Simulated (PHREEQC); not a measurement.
PHREEQC input (ion-association model, wateq4f.dat):

```
SOLUTION_SPECIES
  PO4-3 + 3H+ = H3PO4  # constants of phreeqc.dat
    -log_k 21.721
    -delta_h -10.1 kJ
SOLUTION 1
  temp 20
  units mol/kgw
  pH 7 charge
  P 0.01487
  Na 0.014
  K 0.00174
  S(6) 0.26
  Ni 0.26
END
```

Output:

```
Initial solution 1.

-----------------------------Solution composition------------------------------

	Elements           Molality       Moles

	K                 1.740e-03   1.740e-03
	Na                1.400e-02   1.400e-02
	Ni                2.600e-01   2.600e-01
	P                 1.487e-02   1.487e-02
	S(6)              2.600e-01   2.600e-01

----------------------------Description of solution----------------------------

                                       pH  =   5.518      Charge balance
                                       pe  =   4.000
                        Activity of water  =   0.993
                 Ionic strength (mol/kgw)  =   4.881e-01
                       Mass of water (kg)  =   1.000e+00
                 Total alkalinity (eq/kg)  =   8.700e-04
                       Temperature (°C)  =  20.00
                  Electrical balance (eq)  =  -6.716e-11
 Percent error, 100*(Cat-|An|)/(Cat+|An|)  =  -0.00
                               Iterations  =  10
                                  Total H  = 1.110413e+02
                                  Total O  = 5.660570e+01

----------------------------Distribution of species----------------------------

                                               Log       Log       Log    mole V
   Species          Molality    Activity  Molality  Activity     Gamma  cm³/mol

   H+              3.962e-06   3.037e-06    -5.402    -5.518    -0.115      0.00
   OH-             3.488e-09   2.220e-09    -8.457    -8.654    -0.196     (0)
   H2O             5.551e+01   9.931e-01     1.744    -0.003     0.000     18.05
H(0)          1.228e-22
   H2              6.138e-23   6.868e-23   -22.212   -22.163     0.049     (0)
K             1.740e-03
   K+              1.518e-03   9.827e-04    -2.819    -3.008    -0.189     (0)
   KSO4-           2.216e-04   1.540e-04    -3.655    -3.813    -0.158     (0)
   KHPO4-          5.323e-07   3.699e-07    -6.274    -6.432    -0.158     (0)
Na            1.400e-02
   Na+             1.248e-02   8.882e-03    -1.904    -2.051    -0.148     (0)
   NaSO4-          1.511e-03   1.050e-03    -2.821    -2.979    -0.158     (0)
   NaHPO4-         4.811e-06   3.344e-06    -5.318    -5.476    -0.158     (0)
Ni            2.600e-01
   NiSO4           1.405e-01   1.572e-01    -0.852    -0.803     0.049     (0)
   Ni+2            1.187e-01   3.457e-02    -0.925    -1.461    -0.536     (0)
   Ni(SO4)2-2      7.384e-04   2.150e-04    -3.132    -3.668    -0.536     (0)
   NiOH+           1.486e-06   1.091e-06    -5.828    -5.962    -0.134     (0)
   Ni(OH)2         3.304e-10   3.697e-10    -9.481    -9.432     0.049     (0)
   Ni(OH)3-        1.646e-15   1.209e-15   -14.784   -14.918    -0.134     (0)
O(0)          0.000e+00
   O2              0.000e+00   0.000e+00   -49.750   -49.701     0.049     (0)
P             1.487e-02
   H2PO4-          1.398e-02   9.717e-03    -1.854    -2.012    -0.158     (0)
   HPO4-2          8.804e-04   1.931e-04    -3.055    -3.714    -0.659     (0)
   NaHPO4-         4.811e-06   3.344e-06    -5.318    -5.476    -0.158     (0)
   H3PO4           3.654e-06   4.089e-06    -5.437    -5.388     0.049     (0)
   KHPO4-          5.323e-07   3.699e-07    -6.274    -6.432    -0.158     (0)
   PO4-3           7.868e-10   2.589e-11    -9.104   -10.587    -1.483     (0)
S(6)          2.600e-01
   NiSO4           1.405e-01   1.572e-01    -0.852    -0.803     0.049     (0)
   SO4-2           1.162e-01   2.437e-02    -0.935    -1.613    -0.679     (0)
   NaSO4-          1.511e-03   1.050e-03    -2.821    -2.979    -0.158     (0)
   Ni(SO4)2-2      7.384e-04   2.150e-04    -3.132    -3.668    -0.536     (0)
   KSO4-           2.216e-04   1.540e-04    -3.655    -3.813    -0.158     (0)
   HSO4-           9.654e-06   6.467e-06    -5.015    -5.189    -0.174     (0)

------------------------------Saturation indices-------------------------------

  Phase               SI** log IAP   log K(293 K,   1 atm)

  Bunsenite        -3.18      9.57   12.75  NiO
  H2(g)           -19.04    -22.16   -3.13  H2
  H2O(g)           -1.64     -0.00    1.64  H2O
  Mirabilite       -4.39     -5.75   -1.35  Na2SO4:10H2O
  Morenosite       -0.70     -3.10   -2.40  NiSO4:7H2O
  Ni(OH)2          -0.85      9.57   10.42  Ni(OH)2
  Ni3(PO4)2         5.74    -25.56  -31.30  Ni3(PO4)2
  Ni4(OH)6SO4      -6.37     25.63   32.00  Ni4(OH)6SO4
  O2(g)           -46.85    -49.70   -2.85  O2
  Retgersite       -1.04     -3.09   -2.05  NiSO4:6H2O
  Thenardite       -5.54     -5.72   -0.17  Na2SO4

**For a gas, SI = log10(fugacity). Fugacity = pressure * phi / 1 atm.
  For ideal gases, phi = 1.
```

Precipitation was switched off in this run. Saturation is exceeded, for instance for Ni3(PO4)2; the values hold only as long as no solid forms. Complexes and solids missing from the database can't appear. H3PO4, which wateq4f.dat lacks, is added to it with the constant of phreeqc.dat. The database has no phosphate complexes of Ni. Rows of some solids may be left out of the saturation table. The pe isn't typed and stays at its default of 4, so the indices of metals, sulfur and redox gases mean little.
